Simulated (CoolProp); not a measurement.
A single-stage vapour-compression cycle with the fluid: evaporating at 327.15 K (dew point), condensing at 391.15 K (bubble point), superheat 2 K, subcooling 5 K, compressor efficiency 0.75, no pressure losses. The same conditions are run with several fluids, on thermodynamics alone (safety and materials aside).

The numbers come from the reference Helmholtz-energy equation of state of each fluid (n-hexane: Thol 2019; R1224YDZ: Akasaka 2023; chloromethane (R40): Thol 2014; n-butane: Bücker 2006; isopentane: Lemmon 2006; neopentane: Lemmon 2006) in CoolProp.

Problem. Rank n-hexane, R1224YDZ, chloromethane (R40), n-butane, isopentane, neopentane by cooling COP, highest first.

Solution. n-hexane (2.75), chloromethane (R40) (2.68), isopentane (2.54), R1224YDZ (2.38), n-butane (2.34), neopentane (2.15)

| fluid | pressure ratio | discharge temperature (K) | refrigerating effect (kJ/kg) | volumetric capacity (kJ/m³) |
|---|---|---|---|---|
| n-hexane | 6.13 | 391.1 | 199 | 404 |
| R1224YDZ | 4.52 | 391.1 | 73.5 | 1670 |
| chloromethane (R40) | 3.60 | 443.4 | 224 | 6190 |
| n-butane | 3.89 | 391.2 | 162 | 2180 |
| isopentane | 4.53 | 391.2 | 170 | 1120 |
| neopentane | 3.97 | 391.1 | 120 | 1410 |

The compression ends wet for: n-hexane; R1224YDZ; n-butane; isopentane; neopentane.
